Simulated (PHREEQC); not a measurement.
Part of a PHREEQC output (ion-association model, wateq4f.dat) (species under 1e-09 mol/kgw left out):

```
Initial solution 1.

-----------------------------Solution composition------------------------------

	Elements           Molality       Moles

	B                 4.200e-05   4.200e-05
	Cl                1.800e-01   1.800e-01
	F                 3.580e-03   3.580e-03
	N(-3)             2.600e-04   2.600e-04
	Si                1.300e-04   1.300e-04

----------------------------Description of solution----------------------------

                                       pH  =   0.841      Charge balance
                                       pe  =   4.000
                        Activity of water  =   0.994
                 Ionic strength (mol/kgw)  =   1.800e-01
                       Mass of water (kg)  =   1.000e+00
                 Total alkalinity (eq/kg)  =  -1.833e-01
                       Temperature (°C)  =  25.00
                  Electrical balance (eq)  =  -5.516e-14
 Percent error, 100*(Cat-|An|)/(Cat+|An|)  =  -0.00
                               Iterations  =  16
                                  Total H  = 1.111974e+02
                                  Total O  = 5.550683e+01

----------------------------Distribution of species----------------------------

                                               Log       Log       Log    mole V
   Species          Molality    Activity  Molality  Activity     Gamma  cm³/mol

   H+              1.798e-01   1.441e-01    -0.745    -0.841    -0.096      0.00
   H2O             5.551e+01   9.938e-01     1.744    -0.003     0.000     18.07
B             4.200e-05
   H3BO3           3.903e-05   4.068e-05    -4.409    -4.391     0.018     (0)
   BF4-            2.605e-06   1.800e-06    -5.584    -5.745    -0.160     (0)
   BF3OH-          2.655e-07   1.835e-07    -6.576    -6.736    -0.160     (0)
   BF2(OH)2-       1.005e-07   6.945e-08    -6.998    -7.158    -0.160     (0)
Cl            1.800e-01
   Cl-             1.800e-01   1.296e-01    -0.745    -0.887    -0.143     (0)
F             3.580e-03
   HF              3.445e-03   3.591e-03    -2.463    -2.445     0.018     (0)
   H2F2            3.224e-05   3.360e-05    -4.492    -4.474     0.018     (0)
   F-              2.322e-05   1.661e-05    -4.634    -4.780    -0.145     (0)
   SiF6-2          5.892e-06   1.820e-06    -5.230    -5.740    -0.510     (0)
   BF4-            2.605e-06   1.800e-06    -5.584    -5.745    -0.160     (0)
   HF2-            3.199e-07   2.289e-07    -6.495    -6.640    -0.145     (0)
   BF3OH-          2.655e-07   1.835e-07    -6.576    -6.736    -0.160     (0)
   BF2(OH)2-       1.005e-07   6.945e-08    -6.998    -7.158    -0.160     (0)
N(-3)         2.600e-04
   NH4+            2.600e-04   1.952e-04    -3.585    -3.709    -0.124     (0)
Si            1.300e-04
   H4SiO4          1.241e-04   1.294e-04    -3.906    -3.888     0.018     (0)
   SiF6-2          5.892e-06   1.820e-06    -5.230    -5.740    -0.510     (0)

------------------------------Saturation indices-------------------------------

  Phase               SI** log IAP   log K(298 K,   1 atm)

  Chalcedony       -0.33     -3.88   -3.55  SiO2
  Cristobalite     -0.30     -3.88   -3.59  SiO2
  H2(g)            -9.68    -12.83   -3.15  H2
  H2O(g)           -1.51     -0.00    1.51  H2O
  NH3(g)          -13.88    -12.11    1.77  NH3
  O2(g)           -63.83    -66.72   -2.89  O2
  Quartz            0.10     -3.88   -3.98  SiO2
  Silicagel        -0.86     -3.88   -3.02  SiO2
  SiO2(a)          -1.17     -3.88   -2.71  SiO2

**For a gas, SI = log10(fugacity). Fugacity = pressure * phi / 1 atm.
  For ideal gases, phi = 1.
```

Question: What share of the B does its main species hold, and what mean charge does dissolved B carry?

Answer: H3BO3 holds 93 % of the B; over all its species the charge per B is -0.07.

No solid was allowed to form. The solution is supersaturated, for example in Quartz (slow to form), so a real one may precipitate; this is no full list. SiF6-2 is the database's only silicon fluoride. Real BF4- forms and hydrolyses slowly; the run takes it at equilibrium. Rows of some solids may be left out of the saturation table. The pe isn't typed and stays at its default of 4, so the indices of metals, sulfur and redox gases mean little.
